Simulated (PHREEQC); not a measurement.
**City or well water**

Model water analysis in mg/L, 25 °C, pH 7.68, pe -0.2: Na 102; K 88.4; Ca 84.1; Mg 17.5; Cl 336; S(6) as SO4 42; Alkalinity as HCO3 128; Fe(2) 3.89; Mn(2) 0.0775; Li 0.219; F 0.249; Zn 17.6; Br 1.38.

Valence states are taken as typed.

Equilibrium calculation in PHREEQC: ion-association model, phreeqc.dat.

Problem. Give the saturation index SI = log(IAP/K) of Zn(OH)2(e) (Zn(OH)2), Melanterite (FeSO4:7H2O), before anything precipitates. Which could form?

Solution. Zn(OH)2(e) -0.16; Melanterite -5.90. All of them are undersaturated. (pH 7.68.)

Fluoro complexes past AlF4- and FeF3 are missing from the database. The database's zinc carbonate complexes are estimates, stronger than later reviews accept.

A positive SI says that a solid can form, not how fast.
